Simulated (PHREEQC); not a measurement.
0.036 g of hydrous ferric oxide (600 m²/g; 0.2 weak and 0.005 strong sites per Fe, Dzombak-Morel constants, diffuse double layer) in 1 kg of water with 0.05 mol/kgw of an inert sodium salt and 0.029 mmol/kgw CdCl2, at 25 °C; the pH is set by adding NaOH or the inert anion's acid. O2 is buffered at 0.21 atm. CO2 from the air is kept out. No solid was allowed to form.

The numbers come from PHREEQC with the ion-association model, wateq4f.dat.

Predict Cd sorbed (%), surface charge σ (C/m²), surface potential ψ (mV) at pH = 4, 6, 8.


```json
[
 {"pH": "4", "Cd sorbed (%)": "0.0", "surface charge σ (C/m²)": "0.294", "surface potential ψ (mV)": "160"},
 {"pH": "6", "Cd sorbed (%)": "2.5", "surface charge σ (C/m²)": "0.090", "surface potential ψ (mV)": "100"},
 {"pH": "8", "Cd sorbed (%)": "52.9", "surface charge σ (C/m²)": "0.014", "surface potential ψ (mV)": "26"}
]
```

Along this series the solution becomes supersaturated in solids that the run did not let form, among them Cd(OH)2.
